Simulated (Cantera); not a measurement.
An isothermal, constant-pressure homogeneous reactor starts with C2H6 : O2 : N2 = 0.0022 : 0.0023 : 1 (molar parts), at 1375 K and 7.99 atm. Integrator tolerance rtol = 1e-08.

Cantera simulation using GRI-Mech 3.0 (53 species, 325 reactions); the numbers are that mechanism's predictions, not measurements.

Problem. What does this change do: pressure from 7.99 atm to 0.859 atm?

Solution. 
```json
[
 {"quantity": "x(C2H6) at 50.0 s", "before": "4.91e-8 (gas-phase equilibrium <1e-12)", "after": "2.40e-8 (gas-phase equilibrium <1e-12)"},
 {"quantity": "x(O2) at 50.0 s", "before": "<1e-12 (gas-phase equilibrium <1e-12)", "after": "<1e-12 (gas-phase equilibrium <1e-12)"},
 {"quantity": "x(H2) at 50.0 s", "before": "0.00347 (gas-phase equilibrium 0.00638)", "after": "0.00349 (gas-phase equilibrium 0.00638)"},
 {"quantity": "x(CO) at 50.0 s", "before": "0.00201 (gas-phase equilibrium 0.00430)", "after": "0.00199 (gas-phase equilibrium 0.00430)"},
 {"quantity": "x(C2H4) at 50.0 s", "before": "2.38e-5 (gas-phase equilibrium <1e-12)", "after": "3.05e-6 (gas-phase equilibrium <1e-12)"}
]
```

Problem. What does this change do: temperature 1375 to 1550 K?

Solution. 
| quantity | before | after |
|---|---|---|
| x(C2H6) at 50.0 s | 4.91e-8 (gas-phase equilibrium <1e-12) | 4.81e-9 (gas-phase equilibrium <1e-12) |
| x(O2) at 50.0 s | <1e-12 (gas-phase equilibrium <1e-12) | <1e-12 (gas-phase equilibrium <1e-12) |
| x(H2) at 50.0 s | 0.00347 (gas-phase equilibrium 0.00638) | 0.00526 (gas-phase equilibrium 0.00637) |
| x(CO) at 50.0 s | 0.00201 (gas-phase equilibrium 0.00430) | 0.00343 (gas-phase equilibrium 0.00431) |
| x(C2H4) at 50.0 s | 2.38e-5 (gas-phase equilibrium <1e-12) | 2.46e-6 (gas-phase equilibrium <1e-12) |
